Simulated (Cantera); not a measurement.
# Fe₂O₃ + Cl₂ + H₂ (chemical vapour transport)

Feed: 1 mol Fe₂O₃, a varied amount of Cl₂, 0.084 mol H₂, at 90.0 mbar.

Equilibrium computed with Cantera from the NASA thermochemical tables; the gas is ideal and each condensed phase is pure. Candidate condensed phases: Fe, FeCl₂, FeCl₃, FeO, Fe(OH)₂, Fe(OH)₃, Fe₂O₃, Fe₃O₄, H₂O; 22 gas species. Mutual solubility and eutectic melting of coexisting phases are not modelled. Condensed phases not in the tables: FeOCl. Rates play no part.

Question: Map the stable condensed phases over T = 875, 975, 1075, 1175, 1275, 1375, 1475, 1575, 1675 K and n(Cl₂) in mol = 0.038, 0.052, 0.067, 0.081, 0.096, 0.11, 0.12, 0.14, 0.15, 0.17, 0.18, 0.2.

Answer: 
```
T in K \ n(Cl₂) in mol
         0.038 0.052 0.067 0.081 0.096  0.11  0.12  0.14  0.15  0.17  0.18   0.2
   1675      A     A     A     A     A     A     A     A     A     A     A     A
   1575      B     B     B     B     B     B     B     B     B     B     B     B
   1475      B     B     B     B     C     C     C     C     C     C     C     C
   1375      B     B     B     C     C     C     C     C     C     C     C     C
   1275      B     B     B     C     C     C     C     C     C     C     C     C
   1175      B     B     B     C     C     C     C     C     C     C     C     C
   1075      B     B     B     C     C     C     C     C     C     C     C     C
    975      B     B     B     B     C     C     C     C     C     C     C     C
    875      B     B     B     B     C     C     C     C     C     C     C     C
```
A: Fe₃O₄; B: Fe₂O₃ + Fe₃O₄; C: Fe₂O₃.
